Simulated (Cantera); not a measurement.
A closed system holds: 1 mol C2H4, 0.022 mol O2, 6.3 mol N2, held at 1.30 bar.

These are equilibrium values from Cantera (NASA tables, ideal gas, pure condensed phases), not measurements of a reactor. Candidate condensed phases: C, C6H6, C7H8, C8H18, H2O; 136 gas species. Equilibrium is a limit: real reactors are often held back by kinetics, nucleation or transport.

x: gas mole fraction; n: condensed amount in mol.

| T (K) | x N2 | x H2 | x HCN | x H | x HNC | x C2H2 (acetylene) | n C(graphite) |
|---|---|---|---|---|---|---|---|
| 1573 | 0.755 | 0.239 | 0.000733 | 1.74e-5 | 1.55e-5 | ? | 1.95 |
| 1723 | 0.754 | 0.239 | 0.00176 | 7.81e-5 | 5.57e-5 | ? | 1.94 |
| 1873 | 0.753 | 0.237 | 0.00365 | 0.000276 | 0.000162 | ? | 1.92 |
| 2023 | 0.751 | 0.235 | 0.00678 | 0.000808 | 0.000402 | ? | 1.89 |
| 2173 | 0.748 | 0.232 | 0.0115 | 0.00204 | 0.000871 | ? | 1.84 |
| 2323 | 0.743 | 0.226 | 0.0180 | 0.00454 | 0.00169 | ? | 1.77 |
| 2473 | 0.737 | 0.217 | 0.0265 | 0.00911 | 0.00300 | ? | 1.67 |
| 2623 | 0.728 | 0.205 | 0.0366 | 0.0167 | 0.00491 | ? | 1.54 |
| 2773 | 0.716 | 0.188 | 0.0481 | 0.0283 | 0.00746 | ? | 1.37 |
| 2923 | 0.701 | 0.168 | 0.0599 | 0.0445 | 0.0106 | ? | 1.18 |

Problem. What belongs in the gaps?

Solution. 
- 1573, x C2H2 (acetylene): 4.94e-6
- 1723, x C2H2 (acetylene): 2.16e-5
- 1873, x C2H2 (acetylene): 7.41e-5
- 2023, x C2H2 (acetylene): 0.000210
- 2173, x C2H2 (acetylene): 0.000511
- 2323, x C2H2 (acetylene): 0.00109
- 2473, x C2H2 (acetylene): 0.00209
- 2623, x C2H2 (acetylene): 0.00363
- 2773, x C2H2 (acetylene): 0.00574
- 2923, x C2H2 (acetylene): 0.00830
